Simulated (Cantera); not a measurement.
**Al2O3 + MgO + H2O + O2 (silicates and aluminates)**

Charge: 1 mol Al2O3, 0.12 mol MgO, 0.27 mol H2O, 0.00036 mol O2, at 0.135 Torr.

Cantera equilibrium calculation (NASA polynomials, part measured and part estimated; ideal gas, pure solids and liquids). Candidate condensed phases: Al, Al2O3, H2O, Mg, MgAl2O4, MgO, Mg(OH)2; 25 gas species. Mutual solubility and eutectic melting of coexisting phases are not modelled. Condensed phases not in the tables: alloys, solid solutions and most ternary compounds. Equilibrium is a limit: real reactors are often held back by kinetics, nucleation or transport.

From 1900 K to 2075 K the condensed part is Al2O3(s) + MgAl2O4(s). The main Al-bearing gas is AlO2H throughout.

```json
[
 {"T (K)": "1900", "log p H2O": "-3.80", "log p H2": "-5.01", "log p H": "-5.61", "log p O2": "-5.34", "log p OH": "-5.48", "log p O": "-6.20", "log p Mg": "-7.90", "n Al2O3(s)": "0.880", "n MgAl2O4(s)": "0.120"},
 {"T (K)": "1925", "log p H2O": "-3.81", "log p H2": "-4.96", "log p H": "-5.50", "log p O2": "-5.29", "log p OH": "-5.41", "log p O": "-6.08", "log p Mg": "-7.66", "n Al2O3(s)": "0.880", "n MgAl2O4(s)": "0.120"},
 {"T (K)": "1950", "log p H2O": "-3.82", "log p H2": "-4.91", "log p H": "-5.39", "log p O2": "-5.24", "log p OH": "-5.35", "log p O": "-5.96", "log p Mg": "-7.43", "n Al2O3(s)": "0.880", "n MgAl2O4(s)": "0.120"},
 {"T (K)": "1975", "log p H2O": "-3.83", "log p H2": "-4.86", "log p H": "-5.29", "log p O2": "-5.19", "log p OH": "-5.29", "log p O": "-5.85", "log p Mg": "-7.20", "n Al2O3(s)": "0.880", "n MgAl2O4(s)": "0.120"},
 {"T (K)": "2000", "log p H2O": "-3.84", "log p H2": "-4.81", "log p H": "-5.20", "log p O2": "-5.14", "log p OH": "-5.23", "log p O": "-5.75", "log p Mg": "-6.98", "n Al2O3(s)": "0.880", "n MgAl2O4(s)": "0.120"},
 {"T (K)": "2025", "log p H2O": "-3.86", "log p H2": "-4.77", "log p H": "-5.10", "log p O2": "-5.10", "log p OH": "-5.17", "log p O": "-5.64", "log p Mg": "-6.76", "n Al2O3(s)": "0.880", "n MgAl2O4(s)": "0.120"},
 {"T (K)": "2050", "log p H2O": "-3.88", "log p H2": "-4.73", "log p H": "-5.01", "log p O2": "-5.06", "log p OH": "-5.12", "log p O": "-5.54", "log p Mg": "-6.55", "n Al2O3(s)": "0.880", "n MgAl2O4(s)": "0.120"},
 {"T (K)": "2075", "log p H2O": "-3.90", "log p H2": "-4.69", "log p H": "-4.92", "log p O2": "-5.02", "log p OH": "-5.07", "log p O": "-5.44", "log p Mg": "-6.35", "n Al2O3(s)": "0.881", "n MgAl2O4(s)": "0.119"}
]
```
log p: log10 of the partial pressure in bar; n: condensed amount in mol.
